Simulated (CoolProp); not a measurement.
CF3OCH3 (HFE-143m) at 308.11 K and 0.504 MPa is compressed adiabatically to 2.16 MPa with isentropic efficiency 0.85. Each further row changes one setting.

The numbers come from the reference Helmholtz-energy equation of state, Akasaka 2012 in CoolProp.

| case | work (kJ/kg) | final temperature (K) | final density (kg/m³) |
|---|---|---|---|
| as stated | (withheld) | (withheld) | 99.3 |
| efficiency 1 | (withheld) | (withheld) | (withheld) |
| efficiency 0.65 | 49.9 | (withheld) | (withheld) |

Problem. What belongs in the gaps?

Solution. 
- as stated, work (kJ/kg): 38.1
- as stated, final temperature (K): 369.3
- efficiency 1, work (kJ/kg): 32.4
- efficiency 1, final temperature (K): 365.4
- efficiency 1, final density (kg/m³): 103
- efficiency 0.65, final temperature (K): 377.8
- efficiency 0.65, final density (kg/m³): 93.0
